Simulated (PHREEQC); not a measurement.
Make-up at 30 °C: 0.006 mol/kgw K2SiO3 and 0.0066 mol/kgw MgSO4. Closed to the air; pH follows from the charge balance.

The numbers come from PHREEQC with the Pitzer model, pitzer.dat.

- pH = 11.39
- ionic strength = 0.0356 mol/kgw
- osmotic coefficient = 0.878
- total alkalinity = 12.0 meq/kg

| species | molality | activity | log γ |
|---|---|---|---|
| K+ | 0.0120 | 0.0101 | -0.077 |
| SO4-2 | 0.00660 | 0.00289 | -0.359 |
| H3SiO4- | 0.00566 | 0.00461 | -0.089 |
| Mg+2 | 0.00506 | 0.00219 | -0.363 |
| OH- | 0.00434 | 0.00357 | -0.085 |
| MgOH+ | 0.00154 | 0.00127 | -0.082 |
| H2SiO4-2 | 0.000229 | 0.000105 | -0.341 |
| H4SiO4 | 0.000108 | 0.000109 | 0.001 |

No solid was allowed to form. Saturation is exceeded, for instance for Brucite; the values hold only as long as no solid forms.
